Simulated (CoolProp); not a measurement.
The fluid at 443.09 K and 1.18 MPa flows at 0.83 m/s in a round tube of 2 mm bore and 45 µm roughness, fully developed (64/Re and Nu = 3.66 if laminar; Colebrook and Gnielinski if turbulent). The same conditions are run with several fluids, on thermodynamics alone (safety and materials aside).

Model: reference Helmholtz-energy equation of state of each fluid (CHF3 (R23): Penoncello 2003; ammonia: Gao 2020; R227EA: Lemmon 2016; oxygen: Schmidt 1985), in CoolProp.

```json
[
 {"fluid": "CHF3 (R23)", "Reynolds number": "___", "Darcy friction factor": "0.0360", "pressure drop (Pa/m)": "142", "heat-transfer coefficient (W/(m² K))": "41.3", "mass flow (kg/h)": "0.215"},
 {"fluid": "ammonia", "Reynolds number": "596", "Darcy friction factor": "0.107", "pressure drop (Pa/m)": "104", "heat-transfer coefficient (W/(m² K))": "81.8", "mass flow (kg/h)": "0.0527"},
 {"fluid": "R227EA", "Reynolds number": "5580", "Darcy friction factor": "0.0568", "pressure drop (Pa/m)": "577", "heat-transfer coefficient (W/(m² K))": "378", "mass flow (kg/h)": "___"},
 {"fluid": "oxygen", "Reynolds number": "605", "Darcy friction factor": "0.106", "pressure drop (Pa/m)": "___", "heat-transfer coefficient (W/(m² K))": "___", "mass flow (kg/h)": "___"}
]
```

Problem. Some entries are withheld; supply them.

Solution. 
- CHF3 (R23), Reynolds number: 1780
- R227EA, mass flow (kg/h): 0.554
- oxygen, pressure drop (Pa/m): 186
- oxygen, heat-transfer coefficient (W/(m² K)): 68.5
- oxygen, mass flow (kg/h): 0.0961

Above 300 K oxygen's equation is extrapolated.

Transport values come from each fluid's own correlations; those of R227EA are estimates that may be off by 10 % or more.
